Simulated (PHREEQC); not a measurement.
PHREEQC input (ion-association model, wateq4f.dat):

```
SOLUTION_SPECIES
  PO4-3 + 3H+ = H3PO4  # constants of phreeqc.dat
    -log_k 21.721
    -delta_h -10.1 kJ
SOLUTION 1
  temp 25
  units mol/kgw
  pH 7 charge
  C(4) 0.0067
  K 0.0797
  S(6) 0.68
  Na 1.36
  Cl 0.073
  P 0.021
END
```

Output (species under 1e-08 mol/kgw left out):

```
Initial solution 1.

-----------------------------Solution composition------------------------------

	Elements           Molality       Moles

	C(4)              6.700e-03   6.700e-03
	Cl                7.300e-02   7.300e-02
	K                 7.970e-02   7.970e-02
	Na                1.360e+00   1.360e+00
	P                 2.100e-02   2.100e-02
	S(6)              6.800e-01   6.800e-01

----------------------------Description of solution----------------------------

                                       pH  =   2.852      Charge balance
                                       pe  =   4.000
                        Activity of water  =   0.967
                 Ionic strength (mol/kgw)  =   1.491e+00
                       Mass of water (kg)  =   1.000e+00
                 Total alkalinity (eq/kg)  =  -1.430e-02
                       Total CO2 (mol/kg)  =   6.700e-03
                       Temperature (°C)  =  25.00
                  Electrical balance (eq)  =  -1.362e-13
 Percent error, 100*(Cat-|An|)/(Cat+|An|)  =  -0.00
                               Iterations  =  11
                                  Total H  = 1.110687e+02
                                  Total O  = 5.832362e+01

----------------------------Distribution of species----------------------------

                                               Log       Log       Log    mole V
   Species          Molality    Activity  Molality  Activity     Gamma  cm³/mol

   H+              1.920e-03   1.407e-03    -2.717    -2.852    -0.135      0.00
   H2O             5.551e+01   9.675e-01     1.744    -0.014     0.000     18.07
C(4)          6.700e-03
   CO2             6.695e-03   9.436e-03    -2.174    -2.025     0.149     (0)
   HCO3-           4.539e-06   2.886e-06    -5.343    -5.540    -0.197     (0)
   NaHCO3          9.174e-07   1.293e-06    -6.037    -5.888     0.149     (0)
Cl            7.300e-02
   Cl-             7.300e-02   4.233e-02    -1.137    -1.373    -0.237     (0)
K             7.970e-02
   K+              6.142e-02   3.561e-02    -1.212    -1.448    -0.237     (0)
   KSO4-           1.828e-02   1.162e-02    -1.738    -1.935    -0.197     (0)
   KHPO4-          5.883e-08   3.740e-08    -7.230    -7.427    -0.197     (0)
Na            1.360e+00
   Na+             1.068e+00   7.968e-01     0.029    -0.099    -0.127     (0)
   NaSO4-          2.918e-01   1.855e-01    -0.535    -0.732    -0.197     (0)
   NaHPO4-         1.316e-06   8.369e-07    -5.881    -6.077    -0.197     (0)
   NaHCO3          9.174e-07   1.293e-06    -6.037    -5.888     0.149     (0)
P             2.100e-02
   H2PO4-          1.920e-02   1.221e-02    -1.717    -1.913    -0.197     (0)
   H3PO4           1.794e-03   2.529e-03    -2.746    -2.597     0.149     (0)
   HPO4-2          3.632e-06   5.386e-07    -5.440    -6.269    -0.829     (0)
   NaHPO4-         1.316e-06   8.369e-07    -5.881    -6.077    -0.197     (0)
   KHPO4-          5.883e-08   3.740e-08    -7.230    -7.427    -0.197     (0)
S(6)          6.800e-01
   SO4-2           3.593e-01   4.645e-02    -0.445    -1.333    -0.888     (0)
   NaSO4-          2.918e-01   1.855e-01    -0.535    -0.732    -0.197     (0)
   KSO4-           1.828e-02   1.162e-02    -1.738    -1.935    -0.197     (0)
   HSO4-           1.060e-02   6.355e-03    -1.975    -2.197    -0.222     (0)

------------------------------Saturation indices-------------------------------

  Phase               SI** log IAP   log K(298 K,   1 atm)

  CO2(g)           -0.56     -2.03   -1.47  CO2
  H2(g)           -13.70    -16.85   -3.15  H2
  H2O(g)           -1.52     -0.01    1.51  H2O
  Halite           -3.05     -1.47    1.58  NaCl
  Mirabilite       -0.56     -1.67   -1.11  Na2SO4:10H2O
  Nahcolite        -5.09     -5.64   -0.55  NaHCO3
  Natron          -12.05    -13.36   -1.31  Na2CO3:10H2O
  O2(g)           -55.81    -58.70   -2.89  O2
  Thenardite       -1.35     -1.53   -0.18  Na2SO4
  Thermonatrite   -13.35    -13.23    0.12  Na2CO3:H2O
  Trona           -18.09    -18.88   -0.80  NaHCO3:Na2CO3:2H2O

**For a gas, SI = log10(fugacity). Fugacity = pressure * phi / 1 atm.
  For ideal gases, phi = 1.
```

This is a speciation only: nothing precipitates in the calculation. The ionic strength is past about 0.7 mol/kgw, beyond the range of this activity model, so the values are rough. H3PO4, which wateq4f.dat lacks, is added to it with the constant of phreeqc.dat. Rows of some solids may be left out of the saturation table. The pe isn't typed and stays at its default of 4, so the indices of metals, sulfur and redox gases mean little.
